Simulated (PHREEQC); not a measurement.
Part of a PHREEQC output (ion-association model, wateq4f.dat) (species under 1e-09 mol/kgw left out):

```
Initial solution 1.

-----------------------------Solution composition------------------------------

	Elements           Molality       Moles

	K                 1.380e-02   1.380e-02
	P                 1.690e-02   1.690e-02

----------------------------Description of solution----------------------------

                                       pH  =   2.994      Charge balance
                                       pe  =   4.000
                        Activity of water  =   0.999
                 Ionic strength (mol/kgw)  =   1.493e-02
                       Mass of water (kg)  =   1.000e+00
                 Total alkalinity (eq/kg)  =  -3.100e-03
                       Temperature (°C)  =  25.00
                  Electrical balance (eq)  =   2.671e-14
 Percent error, 100*(Cat-|An|)/(Cat+|An|)  =   0.00
                               Iterations  =   9
                                  Total H  = 1.110493e+02
                                  Total O  = 5.557382e+01

----------------------------Distribution of species----------------------------

                                               Log       Log       Log    mole V
   Species          Molality    Activity  Molality  Activity     Gamma  cm³/mol

   H+              1.127e-03   1.014e-03    -2.948    -2.994    -0.046      0.00
   H2O             5.551e+01   9.995e-01     1.744    -0.000     0.000     18.07
K             1.380e-02
   K+              1.380e-02   1.217e-02    -1.860    -1.915    -0.054     (0)
   KHPO4-          2.169e-08   1.927e-08    -7.664    -7.715    -0.051     (0)
P             1.690e-02
   H2PO4-          1.492e-02   1.326e-02    -1.826    -1.877    -0.051     (0)
   H3PO4           1.974e-03   1.981e-03    -2.705    -2.703     0.001     (0)
   HPO4-2          1.309e-06   8.119e-07    -5.883    -6.091    -0.208     (0)
   KHPO4-          2.169e-08   1.927e-08    -7.664    -7.715    -0.051     (0)

------------------------------Saturation indices-------------------------------

  Phase               SI** log IAP   log K(298 K,   1 atm)

  H2(g)           -13.99    -17.14   -3.15  H2
  H2O(g)           -1.51     -0.00    1.51  H2O
  O2(g)           -55.21    -58.11   -2.89  O2

**For a gas, SI = log10(fugacity). Fugacity = pressure * phi / 1 atm.
  For ideal gases, phi = 1.
```

Q: What share of the P does its main species hold, and what mean charge does dissolved P carry?

A: H2PO4- holds 88 % of the P; over all its species the charge per P is -0.88.

This is a speciation only: nothing precipitates in the calculation. H3PO4, which wateq4f.dat lacks, is added to it with the constant of phreeqc.dat. Rows of some solids may be left out of the saturation table. The pe isn't typed and stays at its default of 4, so the indices of metals, sulfur and redox gases mean little.
